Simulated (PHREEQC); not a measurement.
Part of a PHREEQC output (ion-association model, wateq4f.dat) (species under 1e-09 mol/kgw left out):

```
Initial solution 1.

-----------------------------Solution composition------------------------------

	Elements           Molality       Moles

	Br                5.400e-02   5.400e-02
	Cl                1.460e-01   1.460e-01
	N(5)              6.800e-02   6.800e-02
	Na                4.520e-01   4.520e-01
	P                 4.100e-01   4.100e-01
	Pb                3.400e-02   3.400e-02
	S(6)              2.100e-02   2.100e-02
	Zn                1.000e-01   1.000e-01

----------------------------Description of solution----------------------------

                                       pH  =   4.257      Charge balance
                                       pe  =   4.000
                        Activity of water  =   0.979
                 Ionic strength (mol/kgw)  =   7.753e-01
                       Mass of water (kg)  =   1.000e+00
                 Total alkalinity (eq/kg)  =  -3.695e-12
                       Temperature (°C)  =  25.00
                  Electrical balance (eq)  =   2.642e-11
 Percent error, 100*(Cat-|An|)/(Cat+|An|)  =   0.00
                               Iterations  =  10
                                  Total H  = 1.118324e+02
                                  Total O  = 5.743422e+01

----------------------------Distribution of species----------------------------

                                               Log       Log       Log    mole V
   Species          Molality    Activity  Molality  Activity     Gamma  cm³/mol

   H+              7.374e-05   5.535e-05    -4.132    -4.257    -0.125      0.00
   H2O             5.551e+01   9.789e-01     1.744    -0.009     0.000     18.07
Br            5.400e-02
   Br-             4.571e-02   3.466e-02    -1.340    -1.460    -0.120     (0)
   PbBr+           7.892e-03   5.984e-03    -2.103    -2.223    -0.120     (0)
   ZnBr+           2.307e-04   1.750e-04    -3.637    -3.757    -0.120     (0)
   PbBr2           8.115e-05   9.701e-05    -4.091    -4.013     0.078     (0)
   ZnBr2           2.019e-06   2.414e-06    -5.695    -5.617     0.078     (0)
Cl            1.460e-01
   Cl-             1.250e-01   7.678e-02    -0.903    -1.115    -0.212     (0)
   PbCl+           1.182e-02   8.962e-03    -1.927    -2.048    -0.120     (0)
   ZnCl+           6.405e-03   3.966e-03    -2.193    -2.402    -0.208     (0)
   PbCl2           9.123e-04   1.091e-03    -3.040    -2.962     0.078     (0)
   ZnCl2           2.667e-04   3.189e-04    -3.574    -3.496     0.078     (0)
   PbCl3-          8.772e-05   6.652e-05    -4.057    -4.177    -0.120     (0)
   ZnCl3-          4.437e-05   2.747e-05    -4.353    -4.561    -0.208     (0)
   PbCl4-2         7.395e-06   2.445e-06    -5.131    -5.612    -0.481     (0)
   ZnCl4-2         5.734e-06   1.057e-06    -5.242    -5.976    -0.734     (0)
   ZnOHCl          7.219e-07   8.629e-07    -6.142    -6.064     0.078     (0)
N(5)          6.800e-02
   NO3-            6.584e-02   3.785e-02    -1.182    -1.422    -0.240     (0)
   PbNO3+          2.164e-03   1.641e-03    -2.665    -2.785    -0.120     (0)
Na            4.520e-01
   Na+             4.481e-01   3.172e-01    -0.349    -0.499    -0.150     (0)
   NaSO4-          3.629e-03   2.424e-03    -2.440    -2.616    -0.175     (0)
   NaHPO4-         2.818e-04   1.882e-04    -3.550    -3.725    -0.175     (0)
P             4.100e-01
   H2PO4-          4.062e-01   2.713e-01    -0.391    -0.567    -0.175     (0)
   H3PO4           1.849e-03   2.211e-03    -2.733    -2.655     0.078     (0)
   HPO4-2          1.651e-03   3.043e-04    -2.782    -3.517    -0.734     (0)
   NaHPO4-         2.818e-04   1.882e-04    -3.550    -3.725    -0.175     (0)
Pb            3.400e-02
   PbCl+           1.182e-02   8.962e-03    -1.927    -2.048    -0.120     (0)
   Pb+2            8.869e-03   2.932e-03    -2.052    -2.533    -0.481     (0)
   PbBr+           7.892e-03   5.984e-03    -2.103    -2.223    -0.120     (0)
   PbNO3+          2.164e-03   1.641e-03    -2.665    -2.785    -0.120     (0)
   PbSO4           2.103e-03   2.514e-03    -2.677    -2.600     0.078     (0)
   PbCl2           9.123e-04   1.091e-03    -3.040    -2.962     0.078     (0)
   PbCl3-          8.772e-05   6.652e-05    -4.057    -4.177    -0.120     (0)
   PbBr2           8.115e-05   9.701e-05    -4.091    -4.013     0.078     (0)
   Pb(SO4)2-2      6.084e-05   2.011e-05    -4.216    -4.697    -0.481     (0)
   PbCl4-2         7.395e-06   2.445e-06    -5.131    -5.612    -0.481     (0)
   PbOH+           1.333e-06   1.011e-06    -5.875    -5.995    -0.120     (0)
   Pb2OH+3         8.009e-07   6.637e-08    -6.096    -7.178    -1.082     (0)
S(6)          2.100e-02
   SO4-2           8.882e-03   1.525e-03    -2.051    -2.817    -0.765     (0)
   ZnSO4           5.737e-03   6.859e-03    -2.241    -2.164     0.078     (0)
   NaSO4-          3.629e-03   2.424e-03    -2.440    -2.616    -0.175     (0)
   PbSO4           2.103e-03   2.514e-03    -2.677    -2.600     0.078     (0)
   Zn(SO4)2-2      2.571e-04   8.500e-05    -3.590    -4.071    -0.481     (0)
   Pb(SO4)2-2      6.084e-05   2.011e-05    -4.216    -4.697    -0.481     (0)
   HSO4-           1.286e-05   8.204e-06    -4.891    -5.086    -0.195     (0)
Zn            1.000e-01
   Zn+2            8.705e-02   1.919e-02    -1.060    -1.717    -0.657     (0)
   ZnCl+           6.405e-03   3.966e-03    -2.193    -2.402    -0.208     (0)
   ZnSO4           5.737e-03   6.859e-03    -2.241    -2.164     0.078     (0)
   ZnCl2           2.667e-04   3.189e-04    -3.574    -3.496     0.078     (0)
   Zn(SO4)2-2      2.571e-04   8.500e-05    -3.590    -4.071    -0.481     (0)
   ZnBr+           2.307e-04   1.750e-04    -3.637    -3.757    -0.120     (0)
   ZnCl3-          4.437e-05   2.747e-05    -4.353    -4.561    -0.208     (0)
   ZnCl4-2         5.734e-06   1.057e-06    -5.242    -5.976    -0.734     (0)
   ZnBr2           2.019e-06   2.414e-06    -5.695    -5.617     0.078     (0)
   ZnOHCl          7.219e-07   8.629e-07    -6.142    -6.064     0.078     (0)
   ZnOH+           4.908e-07   3.722e-07    -6.309    -6.429    -0.120     (0)

------------------------------Saturation indices-------------------------------

  Phase               SI** log IAP   log K(298 K,   1 atm)

  Anglesite         2.44     -5.35   -7.79  PbSO4
  Bianchite        -2.82     -4.59   -1.76  ZnSO4:6H2O
  Clpyromorphite   35.83    -48.60  -84.43  Pb5(PO4)3Cl
  Cotunnite         0.01     -4.76   -4.77  PbCl2
  Goslarite        -2.64     -4.60   -1.96  ZnSO4:7H2O
  H2(g)           -16.51    -19.66   -3.15  H2
  H2O(g)           -1.52     -0.01    1.51  H2O
  Halite           -3.20     -1.61    1.58  NaCl
  Hxypyromorphite  19.56    -43.23  -62.79  Pb5(PO4)3OH
  Larnakite         0.90      0.62   -0.28  PbO:PbSO4
  Litharge         -6.75      5.97   12.72  PbO
  Massicot         -6.94      5.97   12.91  PbO
  Minium          -39.27     34.42   73.69  Pb3O4
  Mirabilite       -2.79     -3.91   -1.11  Na2SO4:10H2O
  O2(g)           -50.18    -53.07   -2.89  O2
  Pb(OH)2          -2.19      5.96    8.15  Pb(OH)2
  Pb2O(OH)2       -14.27     11.93   26.20  PbO:Pb(OH)2
  Pb2O3           -32.59     28.45   61.04  Pb2O3
  Pb3O2SO4         -3.81      6.59   10.40  PbSO4:2PbO
  Pb4(OH)6SO4      -8.56     12.54   21.10  Pb4(OH)6SO4
  Pb4O3SO4         -9.53     12.57   22.10  PbSO4:3PbO
  PbHPO4            5.41     -6.05  -11.46  PbHPO4
  PbMetal         -14.80    -10.53    4.27  Pb
  PbO:0.3H2O       -7.01      5.97   12.98  PbO:0.33H2O
  Plattnerite     -26.82     22.48   49.30  PbO2
  Thenardite       -3.64     -3.81   -0.18  Na2SO4
  Zincite(c)       -4.35      6.79   11.14  ZnO
  Zincosite        -7.54     -4.53    3.01  ZnSO4
  Zn(NO3)2:6H2O    -8.06     -4.62    3.44  Zn(NO3)2:6H2O
  Zn(OH)2-a        -5.67      6.78   12.45  Zn(OH)2
  Zn(OH)2-b        -4.97      6.78   11.75  Zn(OH)2
  Zn(OH)2-c        -5.42      6.78   12.20  Zn(OH)2
  Zn(OH)2-e        -4.72      6.78   11.50  Zn(OH)2
  Zn(OH)2-g        -4.93      6.78   11.71  Zn(OH)2
  Zn2(OH)2SO4      -5.26      2.24    7.50  Zn2(OH)2SO4
  Zn2(OH)3Cl       -7.01      8.19   15.20  Zn2(OH)3Cl
  Zn3(PO4)2:4w      3.64    -28.40  -32.04  Zn3(PO4)2:4H2O
  Zn3O(SO4)2      -21.30     -2.28   19.02  ZnO:2ZnSO4
  Zn4(OH)6SO4     -12.60     15.80   28.40  Zn4(OH)6SO4
  Zn5(OH)8Cl2     -15.33     23.17   38.50  Zn5(OH)8Cl2
  ZnBr2:2H2O       -9.87     -4.66    5.21  ZnBr2:2H2O
  ZnCl2           -10.98     -3.95    7.03  ZnCl2
  ZnMetal         -35.47     -9.72   25.76  Zn
  ZnO(a)           -4.52      6.79   11.31  ZnO
  ZnSO4:H2O        -3.97     -4.54   -0.57  ZnSO4:H2O

**For a gas, SI = log10(fugacity). Fugacity = pressure * phi / 1 atm.
  For ideal gases, phi = 1.
```

Q: What share of the Br does its main species hold, and what mean charge does dissolved Br carry?

A: Br- holds 85 % of the Br; over all its species the charge per Br is -0.70.

No solid was allowed to form. Examples of supersaturated solids here: Clpyromorphite, Hxypyromorphite. Others may be too. The ionic strength is past about 0.7 mol/kgw, beyond the range of this activity model, so the values are rough. H3PO4, which wateq4f.dat lacks, is added to it with the constant of phreeqc.dat. The database has no phosphate complexes of Pb, Zn. Rows of some solids may be left out of the saturation table. The pe isn't typed and stays at its default of 4, so the indices of metals, sulfur and redox gases mean little.
